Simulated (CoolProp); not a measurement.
The fluid at 384.78 K and 0.104 MPa expands adiabatically to 0.0393 MPa with isentropic efficiency 0.85. The same conditions are run with several fluids, on thermodynamics alone (safety and materials aside).

Computed with CoolProp (reference Helmholtz-energy equation of state of each fluid (n-perfluorohexane: Gao 2022; R410A: Lemmon 2003; chlorine: Thol 2021; cyclopropane: Polt 1992; R1234ze(E): Thol 2016)). The equations of Platzer and Polt are older, rougher fits. Blends and air are pseudo-pure fits.

```json
[
 {"fluid": "n-perfluorohexane", "work (kJ/kg)": "…", "final temperature (K)": "375.9", "final density (kg/m³)": "…"},
 {"fluid": "R410A", "work (kJ/kg)": "34.2", "final temperature (K)": "…", "final density (kg/m³)": "…"},
 {"fluid": "chlorine", "work (kJ/kg)": "33.1", "final temperature (K)": "316.5", "final density (kg/m³)": "1.06"},
 {"fluid": "cyclopropane", "work (kJ/kg)": "59.1", "final temperature (K)": "348.7", "final density (kg/m³)": "0.573"},
 {"fluid": "R1234ze(E)", "work (kJ/kg)": "22.2", "final temperature (K)": "361.7", "final density (kg/m³)": "1.50"}
]
```

Task: Complete the blanks.

Result: 
- n-perfluorohexane, work (kJ/kg): 7.54
- n-perfluorohexane, final density (kg/m³): 4.31
- R410A, final temperature (K): 346.7
- R410A, final density (kg/m³): 0.992
